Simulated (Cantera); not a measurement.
What does this Cantera script print?

```python
import numpy as np
import cantera as ct

gas_names = """
    C CN CO CO2 C2 CCN CNC C2N2 C2O C3 C3O2 C4 C4N2 C5 N NCO NO NO2 NO3 N2 N2O O O2 O3 Si SiC SiC2 SiN
    SiO SiO2 Si2 Si2C Si2N Si3
""".split()
cond_names = """
    C(gr) Si(cr) Si(L) SiC(b) SiO2(Lqz) SiO2(hqz) SiO2(L) Si2N2O(s) Si3N4(a)
""".split()


# ... load() reads the species with a 1 bar reference pressure and builds the phases ...
atoms = {
    'SiC': {'Si': 1, 'C': 1},
    'CO2': {'C': 1, 'O': 2},
    'N2': {'N': 2},
}
top_T = {'C(gr)': 4500, 'SiC(b)': 3050, 'Si2N2O(s)': 2100, 'Si3N4(a)': 2400}  # K; cautious upper limits of use, not melting points


# ... equilibrate(T, P, feed) seeds the gas with the atoms and calls Mixture.equilibrate('TP', solver="vcs", rtol=1e-11, max_steps=5000) ...
results = []
feed = {'SiC': 1, 'CO2': 0.49, 'N2': 230}  # mol
P = 1000  # Pa
for T in [1150, 1250, 1350, 1450, 1550, 1650, 1750, 1850, 1950, 2050]:
    mix = equilibrate(T, P, feed)
    results.append((T, P, feed, dict(zip(mix.species_names, mix.species_moles))))

top = {s: max(r[3][s] / sum(r[3][g] for g in gas_names) for r in results) for s in gas_names}
cols = sorted((s for s in top if top[s] > 1e-05), key=lambda s: -top[s])[:9]
seen = [c for c in cond_names if any(r[3].get(c, 0) > 1e-12 for r in results)]
print("log10 of partial pressures in bar; condensed amounts in mol")
print(f"{'T/K':>10s}" + "".join(f"{s[:9]:>10s}" for s in cols + seen))
for T, P, feed, n in results:
    ng = sum(n[g] for g in gas_names)
    print(f"{T:10.4g}" + "".join(f"{np.log10(max(n[s] / ng * P / 1e5, 1e-99)):10.3f}" for s in cols)
          + "".join(f"{n.get(c, 0):10.4g}" for c in seen))
```

Output:

```
log10 of partial pressures in bar; condensed amounts in mol
       T/K        N2        CO        Si       SiO      Si2C       SiN     C(gr)    SiC(b) Si2N2O(s)
      1150    -2.001    -4.680   -18.627   -11.236   -26.042   -18.674      1.01         0       0.5
      1250    -2.001    -4.680   -15.506    -9.716   -21.140   -15.843      1.01         0       0.5
      1350    -2.001    -4.680   -12.853    -8.425   -16.976   -13.436      1.01         0       0.5
      1450    -2.002    -4.451   -10.702    -7.184   -13.697   -11.499         0    0.6738    0.1623
      1550    -2.002    -4.455    -8.978    -5.963   -11.630    -9.959         0    0.6817    0.1466
      1650    -2.002    -4.497    -7.487    -4.975    -9.841    -8.631         0    0.7546         0
      1750    -2.002    -4.496    -6.626    -4.980    -8.719    -7.915         0     0.752         0
      1850    -2.002    -4.488    -5.874    -5.005    -7.735    -7.291         0    0.7379         0
      1950    -2.002    -4.459    -5.255    -5.118    -6.911    -6.787         0    0.6828         0
      2050    -2.003    -4.406    -4.852    -5.504    -6.325    -6.489         0    0.5661         0
```

Method: chemical equilibrium by Gibbs-energy minimisation in Cantera with the NASA 1993 tables (ideal gas, pure condensed phases). N2 is the only nitrogen source here; it is nearly inert below about 1500 K, so the nitride shown seldom forms there in practice. Mutual solubility and eutectic melting of coexisting phases are not modelled. The tables' values for SiN are old estimates; treat these amounts as uncertain.
